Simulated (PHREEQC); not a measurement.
PHREEQC input (ion-association model, phreeqc.dat):

```
SOLUTION 1
  temp 35
  units mol/kgw
  pH 7 charge
  S(6) 0.00486
  Cu(2) 0.00013
  Mg 0.00083
END
```

Output (species under 1e-10 mol/kgw left out):

```
Initial solution 1.

-----------------------------Solution composition------------------------------

	Elements           Molality       Moles

	Cu(2)             1.300e-04   1.300e-04
	Mg                8.300e-04   8.300e-04
	S(6)              4.860e-03   4.860e-03

----------------------------Description of solution----------------------------

                                       pH  =   2.245      Charge balance
                                       pe  =   4.000
    Specific Conductance (µS/cm,  35°C)  = 3201
                        Density (g/cm³)  =   0.99443
                               Volume (L)  =   1.00610
                        Activity of water  =   1.000
                 Ionic strength (mol/kgw)  =   1.142e-02
                       Mass of water (kg)  =   1.000e+00
                 Total alkalinity (eq/kg)  =  -7.800e-03
                       Temperature (°C)  =  35.00
                  Electrical balance (eq)  =   3.175e-15
 Percent error, 100*(Cat-|An|)/(Cat+|An|)  =   0.00
                               Iterations  =  10
                                  Total H  = 1.110202e+02
                                  Total O  = 5.552566e+01

----------------------------Distribution of species----------------------------

                                               Log       Log       Log    mole V
   Species          Molality    Activity  Molality  Activity     Gamma  cm³/mol

   H+              6.264e-03   5.685e-03    -2.203    -2.245    -0.042      0.00
   H2O             5.551e+01   9.998e-01     1.744    -0.000     0.000     18.12
Cu(2)         1.300e-04
   Cu+2            1.013e-04   6.646e-05    -3.994    -4.177    -0.183    -26.51
   CuSO4           2.867e-05   2.875e-05    -4.543    -4.541     0.001     14.18
   CuOH+           1.307e-10   1.169e-10    -9.884    -9.932    -0.049     (0)
Mg            8.300e-04
   Mg+2            5.974e-04   3.914e-04    -3.224    -3.407    -0.184    -21.94
   MgSO4           2.326e-04   2.333e-04    -3.633    -3.632     0.001      6.17
S(6)          4.860e-03
   SO4-2           3.063e-03   1.982e-03    -2.514    -2.703    -0.189     15.79
   HSO4-           1.536e-03   1.374e-03    -2.814    -2.862    -0.048     40.89
   MgSO4           2.326e-04   2.333e-04    -3.633    -3.632     0.001      6.17
   CuSO4           2.867e-05   2.875e-05    -4.543    -4.541     0.001     14.18

------------------------------Saturation indices-------------------------------

  Phase               SI** log IAP   log K(308 K,   1 atm)

  H2(g)           -12.56    -15.68   -3.12  H2
  H2O(g)           -1.26     -0.00    1.26  H2O
  O2(g)           -54.94    -57.89   -2.96  O2

**For a gas, SI = log10(fugacity). Fugacity = pressure * phi / 1 atm.
  For ideal gases, phi = 1.
```

This is a speciation only: nothing precipitates in the calculation. Rows of some solids may be left out of the saturation table. The pe isn't typed and stays at its default of 4, so the indices of metals, sulfur and redox gases mean little. Solids whose constants lack an enthalpy keep their 25 °C log K in the table.
